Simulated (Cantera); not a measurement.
Predominance diagram of Fe at 977 °C against the partial pressures of O2 and S2 (log10, bar). Standard-state values (1 bar) from the NASA 1993 polynomials, evaluated with Cantera. Candidates: Fe(γ), FeO(s), FeS(s), Fe2O3(s), Fe3O4(s). Only these pure phases compete in this equilibrium. FeO, FeS: taken at fixed stoichiometry.

Question: Which phase is stable at these pairs, and which metal-bearing vapour leads over it? (-8.4, -10); (-7.7, -11); (-10.5, -6); (-9.1, -8); (-14, 0); (-5.6, -10); (-13.3, -7)

Answer: 
```csv
log p(O2),log p(S2),phase,chief vapour,log p (bar)
-8.4,-10,Fe3O4(s),FeO,-13.7
-7.7,-11,Fe3O4(s),FeO,-13.8
-10.5,-6,Fe3O4(s),Fe,-12.6
-9.1,-8,Fe3O4(s),Fe,-13.5
-14,0,FeS(s),Fe,-13.1
-5.6,-10,Fe3O4(s),FeO,-14.2
-13.3,-7,FeO(s),Fe,-10.9
```
